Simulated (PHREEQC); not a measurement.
PHREEQC input (Pitzer model, pitzer.dat):

```
SOLUTION 1
  temp 25
  units mol/kgw
  pH 7 charge
  C(4) 4.2
  K 8.4
  S(6) 0.095
  Na 0.19
END
```

Output (species under 1e-08 mol/kgw left out):

```
Initial solution 1.

-----------------------------Solution composition------------------------------

	Elements           Molality       Moles

	C(4)              4.200e+00   4.200e+00
	K                 8.400e+00   8.400e+00
	Na                1.900e-01   1.900e-01
	S(6)              9.500e-02   9.500e-02

----------------------------Description of solution----------------------------

                                       pH  =  12.945      Charge balance
                                       pe  =   4.000
    Specific Conductance (µS/cm,  25°C)  = 134508
                        Density (g/cm³)  =   1.32321
                               Volume (L)  =   1.20473
                        Activity of water  =   0.747
                 Ionic strength (mol/kgw)  =   1.288e+01
                       Mass of water (kg)  =   1.000e+00
                 Total alkalinity (eq/kg)  =   8.400e+00
                       Total CO2 (mol/kg)  =   4.200e+00
                       Temperature (°C)  =  25.00
                  Electrical balance (eq)  =  -3.414e-11
 Percent error, 100*(Cat-|An|)/(Cat+|An|)  =  -0.00
                               Iterations  =  19
                         Gamma iterations  =   5
                      Osmotic coefficient  =   1.25670
                         Density of water  =   0.99704
                                  Total H  = 1.110296e+02
                                  Total O  = 6.849480e+01

----------------------------Distribution of species----------------------------

                                                    MacInnes  MacInnes
                                MacInnes       Log       Log       Log    mole V
   Species          Molality    Activity  Molality  Activity     Gamma  cm³/mol

   OH-             8.582e-03   6.654e-02    -2.066    -1.177     0.889     13.29
   H2O             5.551e+01   7.468e-01     1.744    -0.127     0.000     18.07
C(4)          4.200e+00
   CO3-2           4.191e+00   1.344e+00     0.622     0.128    -0.494     16.93
   HCO3-           8.582e-03   3.335e-03    -2.066    -2.477    -0.411     49.40
K             8.400e+00
   K+              8.400e+00   4.608e+00     0.924     0.664    -0.261     15.09
Na            1.900e-01
   Na+             1.900e-01   4.324e-02    -0.721    -1.364    -0.643      2.50
S(6)          9.500e-02
   SO4-2           9.500e-02   3.739e-03    -1.022    -2.427    -1.405     31.83

------------------------------Saturation indices-------------------------------

  Phase               SI** log IAP   log K(298 K,   1 atm)

  Arcanite          0.78     -1.10   -1.88  K2SO4
  Burkeite        -12.14    -12.91   -0.77  Na6CO3(SO4)2
  CO2(g)           -7.49     -8.95   -1.47  CO2
  Glaserite        -0.43     -4.23   -3.80  NaK3(SO4)2
  H2O(g)           -1.63     -0.13    1.50  H2O
  Kalicinite       -2.21    -12.15   -9.94  KHCO3
  Mirabilite       -5.18     -6.42   -1.24  Na2SO4:10H2O
  Misenite        -78.54    -89.35  -10.81  K8H6(SO4)7
  Nahcolite        -3.44    -14.18  -10.74  NaHCO3
  Natron           -3.04     -3.87   -0.82  Na2CO3:10H2O
  Thenardite       -4.86     -5.16   -0.30  Na2SO4
  Trona            -5.65    -17.03  -11.38  Na3H(CO3)2:2H2O

**For a gas, SI = log10(fugacity). Fugacity = pressure * phi / 1 atm.
  For ideal gases, phi = 1.
```

Precipitation was switched off in this run. Examples of supersaturated solids here: Arcanite. Others may be too. In brines, pH and single-ion activities rest on the MacInnes convention. Rows of some solids may be left out of the saturation table. The pe isn't typed and stays at its default of 4, so the indices of metals, sulfur and redox gases mean little.
